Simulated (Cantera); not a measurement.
**Reactions in the system H-N-O-V**

Source: NASA polynomial tables (part measured, part estimated), evaluated in Cantera. Values are per mole of reaction as written; species without (g) are pure solids or liquids, kept so even where they would boil at 1 bar. VO: taken at fixed stoichiometry.

4 V2O3 + 2 NH3(g) = 8 VO + 2 NO2(g) + 3 H2(g)

```csv
T (K),ΔH° (kJ),ΔS° (J/K),ΔG° (kJ),log10 K
300,1581.2,406.9,1459.2,-254.06
898,1589.6,423.6,1209.1,-70.33
998,1591.2,425.4,1166.7,-61.06
1098,1592.8,426.9,1124.1,-53.47
1198,1594.4,428.3,1081.3,-47.15
1298,1595.9,429.5,1038.4,-41.79
1398,1597.3,430.6,995.4,-37.19
1498,1598.7,431.5,952.3,-33.21
1598,1599.8,432.2,909.1,-29.72
1698,1600.9,432.9,865.9,-26.64
1798,1601.7,433.3,822.6,-23.90
1898,1602.4,433.7,779.2,-21.44
```
